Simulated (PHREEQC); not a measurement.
PHREEQC input (ion-association model, wateq4f.dat):

```
SOLUTION 1
  temp 25
  units mol/kgw
  pH 7 charge
  C(4) 0.012
  K 0.404
  S(6) 0.19
END
```

Output (species under 1e-12 mol/kgw left out):

```
Initial solution 1.

-----------------------------Solution composition------------------------------

	Elements           Molality       Moles

	C(4)              1.200e-02   1.200e-02
	K                 4.040e-01   4.040e-01
	S(6)              1.900e-01   1.900e-01

----------------------------Description of solution----------------------------

                                       pH  =  10.848      Charge balance
                                       pe  =   4.000
                        Activity of water  =   0.991
                 Ionic strength (mol/kgw)  =   4.838e-01
                       Mass of water (kg)  =   1.000e+00
                 Total alkalinity (eq/kg)  =   2.400e-02
                       Total CO2 (mol/kg)  =   1.200e-02
                       Temperature (°C)  =  25.00
                  Electrical balance (eq)  =  -4.441e-16
 Percent error, 100*(Cat-|An|)/(Cat+|An|)  =  -0.00
                               Iterations  =   9
                                  Total H  = 1.110146e+02
                                  Total O  = 5.630332e+01

----------------------------Distribution of species----------------------------

                                               Log       Log       Log    mole V
   Species          Molality    Activity  Molality  Activity     Gamma  cm³/mol

   OH-             1.101e-03   6.991e-04    -2.958    -3.155    -0.197     (0)
   H+              1.853e-11   1.419e-11   -10.732   -10.848    -0.116      0.00
   H2O             5.551e+01   9.907e-01     1.744    -0.004     0.000     18.07
C(4)          1.200e-02
   CO3-2           1.090e-02   2.524e-03    -1.963    -2.598    -0.635     (0)
   HCO3-           1.101e-03   7.636e-04    -2.958    -3.117    -0.159     (0)
   CO2             2.199e-08   2.458e-08    -7.658    -7.609     0.048     (0)
K             4.040e-01
   K+              3.435e-01   2.218e-01    -0.464    -0.654    -0.190     (0)
   KSO4-           6.054e-02   4.200e-02    -1.218    -1.377    -0.159     (0)
S(6)          1.900e-01
   SO4-2           1.295e-01   2.694e-02    -0.888    -1.570    -0.682     (0)
   KSO4-           6.054e-02   4.200e-02    -1.218    -1.377    -0.159     (0)
   HSO4-           5.559e-11   3.716e-11   -10.255   -10.430    -0.175     (0)

------------------------------Saturation indices-------------------------------

  Phase               SI** log IAP   log K(298 K,   1 atm)

  CO2(g)           -6.14     -7.61   -1.47  CO2
  H2(g)           -29.70    -32.85   -3.15  H2
  H2O(g)           -1.51     -0.00    1.51  H2O
  O2(g)           -23.80    -26.70   -2.89  O2

**For a gas, SI = log10(fugacity). Fugacity = pressure * phi / 1 atm.
  For ideal gases, phi = 1.
```

This is a speciation only: nothing precipitates in the calculation. Complexes and solids missing from the database can't appear. Rows of some solids may be left out of the saturation table. The pe isn't typed and stays at its default of 4, so the indices of metals, sulfur and redox gases mean little.
